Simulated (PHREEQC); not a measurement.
Part of a PHREEQC output (ion-association model, phreeqc.dat) (species under 1e-09 mol/kgw left out):

```
Initial solution 1.

-----------------------------Solution composition------------------------------

	Elements           Molality       Moles

	F                 6.725e-01   6.725e-01
	Si                1.000e-04   1.000e-04
	Tma               1.900e-03   1.900e-03

----------------------------Description of solution----------------------------

                                       pH  =   1.425      Charge balance
                                       pe  =   4.000
    Specific Conductance (µS/cm,  20°C)  = 12514
                        Density (g/cm³)  =   1.00379
                               Volume (L)  =   1.00977
                        Activity of water  =   0.988
                 Ionic strength (mol/kgw)  =   4.577e-02
                       Mass of water (kg)  =   1.000e+00
                 Total alkalinity (eq/kg)  =  -6.706e-01
                       Temperature (°C)  =  20.00
                  Electrical balance (eq)  =  -2.415e-11
 Percent error, 100*(Cat-|An|)/(Cat+|An|)  =  -0.00
                               Iterations  =  11
                                  Total H  = 1.116826e+02
                                  Total O  = 5.550622e+01

----------------------------Distribution of species----------------------------

                                               Log       Log       Log    mole V
   Species          Molality    Activity  Molality  Activity     Gamma  cm³/mol

   H+              4.377e-02   3.757e-02    -1.359    -1.425    -0.066      0.00
   H2O             5.551e+01   9.883e-01     1.744    -0.005     0.000     18.05
F             6.725e-01
   HF              5.952e-01   6.015e-01    -0.225    -0.221     0.005     12.26
   HF2-            3.121e-02   2.583e-02    -1.506    -1.588    -0.082     21.97
   F-              1.426e-02   1.167e-02    -1.846    -1.933    -0.087     -1.22
   SiF6-2          1.000e-04   4.781e-05    -4.000    -4.320    -0.320     42.88
Si            1.000e-04
   SiF6-2          1.000e-04   4.781e-05    -4.000    -4.320    -0.320     42.88
Tma           1.900e-03
   Tma+            1.900e-03   1.564e-03    -2.721    -2.806    -0.085     (0)

------------------------------Saturation indices-------------------------------

  Phase               SI** log IAP   log K(293 K,   1 atm)

  Chalcedony      -13.81    -17.42   -3.61  SiO2
  H2(g)           -10.89    -13.98   -3.09  H2
  H2O(g)           -1.64     -0.01    1.63  H2O
  O2(g)           -63.22    -66.07   -2.85  O2
  Quartz          -13.36    -17.42   -4.06  SiO2
  SiO2(a)         -14.66    -17.42   -2.75  SiO2

**For a gas, SI = log10(fugacity). Fugacity = pressure * phi / 1 atm.
  For ideal gases, phi = 1.
```

Problem. What share of the F does its main species hold, and what mean charge does dissolved F carry?

Solution. HF holds 89 % of the F; over all its species the charge per F is -0.07.

No solid was allowed to form. Species that the database lacks are ignored. (CH3)4N+ isn't in the database: it is added as a free cation with an ion size of 4 Å. SiF6-2 is the database's only silicon fluoride. Rows of some solids may be left out of the saturation table. The pe isn't typed and stays at its default of 4, so the indices of metals, sulfur and redox gases mean little. The printed conductance leaves out ions that have no diffusion coefficient in the database.
